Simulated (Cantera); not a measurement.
Feed: 1 mol SiC, 0.51 mol CO2, 17 mol H2, 0.0038 mol H2O.

Cantera equilibrium calculation (NASA polynomials, part measured and part estimated; ideal gas, pure solids and liquids). Candidate condensed phases: C, C6H6, C7H8, C8H18, H2O, Si, SiC, SiO2; 123 gas species. Mutual solubility and eutectic melting of coexisting phases are not modelled. The tables hold silica as quartz up to 1696 K and as liquid above; real silica turns to tridymite and cristobalite and melts near 1996 K. Gases not in the tables: Si(OH)4. Rates play no part.

Task: What condenses at these points (T in °C, P in Pa): (1077, 1000000); (1277, 13); (1477, 0.10); (877, 200000); (1327, 320); (1177, 1600); (1427, 2.5)?

Result: 
| T (°C) | P in Pa | condensed phases | Si condensed (%) |
|---|---|---|---|
| 1077 | 1000000 | C + SiC + SiO2 | 100.0 |
| 1277 | 13 | SiC | 74.3 |
| 1477 | 0.10 | C + SiC | 38.8 |
| 877 | 200000 | C + SiC + SiO2 | 100.0 |
| 1327 | 320 | SiC | 74.3 |
| 1177 | 1600 | SiC + SiO2 | 95.7 |
| 1427 | 2.5 | SiC | 71.2 |
